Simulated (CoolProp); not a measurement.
Vapour-liquid equilibrium of R125 (1) + CF3OCH3 (HFE-143m) (2) at 1.07 MPa; x and y are mole fractions of (1).

Model: multi-fluid Helmholtz-energy mixture model, Lemmon 2005 and Akasaka 2012; pair parameters Bell 2016, in CoolProp.

```
x     bubble temperature, mixture model (°C)  bubble temperature, Raoult's law (°C)  y, mixture model  y, Raoult's law
----  --------------------------------------  -------------------------------------  ----------------  ---------------
0.05                                    46.0                                   45.6             0.084            0.107
0.2                                     40.3                                   39.0             0.311            0.366
0.35                                    34.8                                   33.3             0.500            0.558
0.5                                     29.7                                   28.4             0.656            0.704
0.65                                    25.1                                   24.1             0.784            0.817
0.8                                     20.8                                   20.2             0.888            0.907
0.95                                    16.9                                   16.8             0.974            0.979
```

The largest gap from Raoult's law is +1.5 K in bubble temperature, at x = 0.35. No azeotrope shows between x = 0.05 and 0.95.

Pair parameters are fitted to limited data, so mixtures are less certain than the pure fluids.
